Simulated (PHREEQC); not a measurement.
Part of a PHREEQC output (ion-association model, wateq4f.dat) (species under 1e-09 mol/kgw left out):

```
Initial solution 1.

-----------------------------Solution composition------------------------------

	Elements           Molality       Moles

	C(4)              1.900e-01   1.900e-01
	F                 2.600e-04   2.600e-04
	K                 1.900e-01   1.900e-01
	Na                2.600e-04   2.600e-04

----------------------------Description of solution----------------------------

                                       pH  =   8.080      Charge balance
                                       pe  =   4.000
                        Activity of water  =   0.994
                 Ionic strength (mol/kgw)  =   1.927e-01
                       Mass of water (kg)  =   1.000e+00
                 Total alkalinity (eq/kg)  =   1.900e-01
                       Total CO2 (mol/kg)  =   1.900e-01
                       Temperature (°C)  =  25.00
                  Electrical balance (eq)  =  -6.718e-11
 Percent error, 100*(Cat-|An|)/(Cat+|An|)  =  -0.00
                               Iterations  =   6
                                  Total H  = 1.111975e+02
                                  Total O  = 5.607373e+01

----------------------------Distribution of species----------------------------

                                               Log       Log       Log    mole V
   Species          Molality    Activity  Molality  Activity     Gamma  cm³/mol

   OH-             1.684e-06   1.196e-06    -5.774    -5.922    -0.149     (0)
   H+              1.041e-08   8.319e-09    -7.982    -8.080    -0.097      0.00
   H2O             5.551e+01   9.935e-01     1.744    -0.003     0.000     18.07
C(4)          1.900e-01
   HCO3-           1.850e-01   1.385e-01    -0.733    -0.859    -0.126     (0)
   CO2             2.493e-03   2.606e-03    -2.603    -2.584     0.019     (0)
   CO3-2           2.488e-03   7.805e-04    -2.604    -3.108    -0.504     (0)
   NaHCO3          1.349e-05   1.410e-05    -4.870    -4.851     0.019     (0)
   NaCO3-          3.518e-06   2.633e-06    -5.454    -5.580    -0.126     (0)
F             2.600e-04
   F-              2.600e-04   1.846e-04    -3.585    -3.734    -0.149     (0)
   NaF             1.840e-08   1.924e-08    -7.735    -7.716     0.019     (0)
   HF              2.203e-09   2.303e-09    -8.657    -8.638     0.019     (0)
K             1.900e-01
   K+              1.900e-01   1.358e-01    -0.721    -0.867    -0.146     (0)
Na            2.600e-04
   Na+             2.430e-04   1.811e-04    -3.614    -3.742    -0.128     (0)
   NaHCO3          1.349e-05   1.410e-05    -4.870    -4.851     0.019     (0)
   NaCO3-          3.518e-06   2.633e-06    -5.454    -5.580    -0.126     (0)
   NaF             1.840e-08   1.924e-08    -7.735    -7.716     0.019     (0)

------------------------------Saturation indices-------------------------------

  Phase               SI** log IAP   log K(298 K,   1 atm)

  CO2(g)           -1.12     -2.58   -1.47  CO2
  H2(g)           -24.16    -27.31   -3.15  H2
  H2O(g)           -1.51     -0.00    1.51  H2O
  Nahcolite        -4.05     -4.60   -0.55  NaHCO3
  Natron           -9.31    -10.62   -1.31  Na2CO3:10H2O
  O2(g)           -34.87    -37.77   -2.89  O2
  Thermonatrite   -10.72    -10.59    0.12  Na2CO3:H2O
  Trona           -14.40    -15.20   -0.80  NaHCO3:Na2CO3:2H2O

**For a gas, SI = log10(fugacity). Fugacity = pressure * phi / 1 atm.
  For ideal gases, phi = 1.
```

What share of the C does its main species hold, and what mean charge does dissolved C carry?

HCO3- holds 97 % of the C; over all its species the charge per C is -1.00.

No solid was allowed to form. Rows of some solids may be left out of the saturation table. The pe isn't typed and stays at its default of 4, so the indices of metals, sulfur and redox gases mean little.
